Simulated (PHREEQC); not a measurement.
PHREEQC input (ion-association model, phreeqc.dat):

```
SOLUTION 1
  temp 25
  units mol/kgw
  pH 7 charge
  Cl 0.0442
  Li 0.0142
END
```

Output (species under 1e-08 mol/kgw left out):

```
Initial solution 1.

-----------------------------Solution composition------------------------------

	Elements           Molality       Moles

	Cl                4.420e-02   4.420e-02
	Li                1.420e-02   1.420e-02

----------------------------Description of solution----------------------------

                                       pH  =   1.589      Charge balance
                                       pe  =   4.000
    Specific Conductance (µS/cm,  25°C)  = 12625
                        Density (g/cm³)  =   0.99795
                               Volume (L)  =   1.00375
                        Activity of water  =   0.998
                 Ionic strength (mol/kgw)  =   4.420e-02
                       Mass of water (kg)  =   1.000e+00
                 Total alkalinity (eq/kg)  =  -3.000e-02
                       Temperature (°C)  =  25.00
                  Electrical balance (eq)  =   6.703e-11
 Percent error, 100*(Cat-|An|)/(Cat+|An|)  =   0.00
                               Iterations  =   8
                                  Total H  = 1.110424e+02
                                  Total O  = 5.550622e+01

----------------------------Distribution of species----------------------------

                                               Log       Log       Log    mole V
   Species          Molality    Activity  Molality  Activity     Gamma  cm³/mol

   H+              3.000e-02   2.576e-02    -1.523    -1.589    -0.066      0.00
   H2O             5.551e+01   9.985e-01     1.744    -0.001     0.000     18.07
Cl            4.420e-02
   Cl-             4.420e-02   3.634e-02    -1.355    -1.440    -0.085     18.24
Li            1.420e-02
   Li+             1.420e-02   1.193e-02    -1.848    -1.924    -0.076     -1.24

------------------------------Saturation indices-------------------------------

  Phase               SI** log IAP   log K(298 K,   1 atm)

  H2(g)           -11.23    -14.33   -3.10  H2
  H2O(g)           -1.50     -0.00    1.50  H2O
  O2(g)           -60.83    -63.73   -2.89  O2

**For a gas, SI = log10(fugacity). Fugacity = pressure * phi / 1 atm.
  For ideal gases, phi = 1.
```

Precipitation was switched off in this run. Rows of some solids may be left out of the saturation table. The pe isn't typed and stays at its default of 4, so the indices of metals, sulfur and redox gases mean little.
